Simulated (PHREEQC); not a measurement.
PHREEQC input (ion-association model, wateq4f.dat):

```
SOLUTION 1
  temp 55
  units mmol/kgw
  pH 7 charge
  As(5) 0.6
  Na 1.2
  Cl 1.7
END
```

Output (species under 1e-10 mol/kgw left out):

```
Initial solution 1.

-----------------------------Solution composition------------------------------

	Elements           Molality       Moles

	As(5)             6.000e-04   6.000e-04
	Cl                1.700e-03   1.700e-03
	Na                1.200e-03   1.200e-03

----------------------------Description of solution----------------------------

                                       pH  =   3.027      Charge balance
                                       pe  =   4.000
                        Activity of water  =   1.000
                 Ionic strength (mol/kgw)  =   2.188e-03
                       Mass of water (kg)  =   1.000e+00
                 Total alkalinity (eq/kg)  =  -1.100e-03
                       Temperature (°C)  =  55.00
                  Electrical balance (eq)  =   4.573e-12
 Percent error, 100*(Cat-|An|)/(Cat+|An|)  =   0.00
                               Iterations  =   8
                                  Total H  = 1.110147e+02
                                  Total O  = 5.550862e+01

----------------------------Distribution of species----------------------------

                                               Log       Log       Log    mole V
   Species          Molality    Activity  Molality  Activity     Gamma  cm³/mol

   H+              9.879e-04   9.387e-04    -3.005    -3.027    -0.022      0.00
   H2O             5.551e+01   9.999e-01     1.744    -0.000     0.000     18.28
As(5)         6.000e-04
   H2AsO4-         4.878e-04   4.618e-04    -3.312    -3.336    -0.024     (0)
   H3AsO4          1.122e-04   1.122e-04    -3.950    -3.950     0.000     (0)
   HAsO4-2         4.771e-08   3.832e-08    -7.321    -7.417    -0.095     (0)
Cl            1.700e-03
   Cl-             1.700e-03   1.609e-03    -2.770    -2.793    -0.024     (0)
Na            1.200e-03
   Na+             1.200e-03   1.136e-03    -2.921    -2.944    -0.024     (0)

------------------------------Saturation indices-------------------------------

  Phase               SI** log IAP   log K(328 K,   1 atm)

  As2O5(cr)       -15.62     -7.90    7.72  As2O5
  H2(g)           -14.05    -17.32   -3.27  H2
  H2O(g)           -0.80     -0.00    0.80  H2O
  Halite           -7.38     -5.74    1.64  NaCl
  O2(g)           -45.89    -48.94   -3.05  O2

**For a gas, SI = log10(fugacity). Fugacity = pressure * phi / 1 atm.
  For ideal gases, phi = 1.
```

This is a speciation only: nothing precipitates in the calculation. Species that the database lacks are ignored. At this temperature some constants are extrapolated from 25 °C, and those without enthalpy data are left unchanged. Rows of some solids may be left out of the saturation table. The pe isn't typed and stays at its default of 4, so the indices of metals, sulfur and redox gases mean little. Solids whose constants lack an enthalpy keep their 25 °C log K in the table.
